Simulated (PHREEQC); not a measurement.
**Leach liquor: an equilibrium model**

Solution (25 °C): 0.0025 mol H2SO4, 0.00033 mol LiCl and 0.032 mol Na2SO4 per kg of water. It is in equilibrium with CO2 at log p = -3.5 (atm). Otherwise closed; pH follows from the charge balance.

All values are PHREEQC results (Pitzer model, pitzer.dat), not measurements.

Q: Give the saturation index SI = log(IAP/K) of Mirabilite (Na2SO4:10H2O), Thenardite (Na2SO4), before anything precipitates. Which could form?

A: Mirabilite -3.36; Thenardite -4.29. All of them are undersaturated. (pH 2.74.)

A positive SI says that a solid can form, not how fast.
